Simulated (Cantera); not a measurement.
Mixture: C2H4 : O2 : N2 = 1 : 2.31 : 8.68 (molar parts), at 100000 Pa, adiabatic and at constant pressure. Ignition delay is the time to a rise of 400 K.

Model: GRI-Mech 3.0 (53 species, 325 reactions), integrated in Cantera. GRI-Mech 3.0 was tuned for natural gas; its chemistry of ethylene as a main component is partial and can be far from experiment.

Problem. What does this change do: pressure from 100000 Pa to 310000 Pa?

Solution. 
| quantity | before | after |
|---|---|---|
| delay at 1075 K | 19.6 ms | 25.0 ms |
| delay at 1275 K | 0.135 ms | 0.116 ms |
| delay at 1475 K | 33.4 µs | 13.0 µs |
| delay at 1675 K | 16.0 µs | 5.55 µs |
| apparent activation energy between 1575 and 1775 K | 71 kJ/mol | 78 kJ/mol |

Problem. What does this change do: pressure from 100000 Pa to 510000 Pa?

Solution. 
| quantity | before | after |
|---|---|---|
| delay at 1075 K | 19.6 ms | 23.1 ms |
| delay at 1275 K | 0.135 ms | 0.132 ms |
| delay at 1475 K | 33.4 µs | 9.22 µs |
| delay at 1675 K | 16.0 µs | 3.57 µs |
| apparent activation energy between 1575 and 1775 K | 71 kJ/mol | 84 kJ/mol |
